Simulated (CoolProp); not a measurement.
A single-stage vapour-compression cycle with the fluid: evaporating at 219.15 K (dew point), condensing at 281.15 K (bubble point), superheat 10 K, subcooling 0 K, compressor efficiency 0.7, no pressure losses. The same conditions are run with several fluids, on thermodynamics alone (safety and materials aside).

Values from CoolProp's reference Helmholtz-energy equation of state of each fluid (ethane: Bücker 2006; R13: Platzer 1990; R227EA: Lemmon 2016; R142b: Lemmon 2006; R22: Kamei 1995; R1123: Akasaka 2020). The equations of Platzer and Polt are older, rougher fits.

```json
[
 {"fluid": "ethane", "cooling COP": "1.57", "pressure ratio": "6.05", "discharge temperature (K)": "345.6", "refrigerating effect (kJ/kg)": "?", "volumetric capacity (kJ/m³)": "2180"},
 {"fluid": "R13", "cooling COP": "1.48", "pressure ratio": "6.71", "discharge temperature (K)": "327.8", "refrigerating effect (kJ/kg)": "73.0", "volumetric capacity (kJ/m³)": "1570"},
 {"fluid": "R227EA", "cooling COP": "1.74", "pressure ratio": "18.5", "discharge temperature (K)": "?", "refrigerating effect (kJ/kg)": "87.3", "volumetric capacity (kJ/m³)": "111"},
 {"fluid": "R142b", "cooling COP": "1.96", "pressure ratio": "18.4", "discharge temperature (K)": "345.2", "refrigerating effect (kJ/kg)": "179", "volumetric capacity (kJ/m³)": "100"},
 {"fluid": "R22", "cooling COP": "1.89", "pressure ratio": "12.3", "discharge temperature (K)": "?", "refrigerating effect (kJ/kg)": "?", "volumetric capacity (kJ/m³)": "430"},
 {"fluid": "R1123", "cooling COP": "1.75", "pressure ratio": "9.39", "discharge temperature (K)": "?", "refrigerating effect (kJ/kg)": "?", "volumetric capacity (kJ/m³)": "920"}
]
```

**Question.** What belongs in the gaps?

**Answer.** 
- ethane, refrigerating effect (kJ/kg): 264
- R227EA, discharge temperature (K): 301.1
- R22, discharge temperature (K): 378.2
- R22, refrigerating effect (kJ/kg): 178
- R1123, discharge temperature (K): 339.3
- R1123, refrigerating effect (kJ/kg): 141
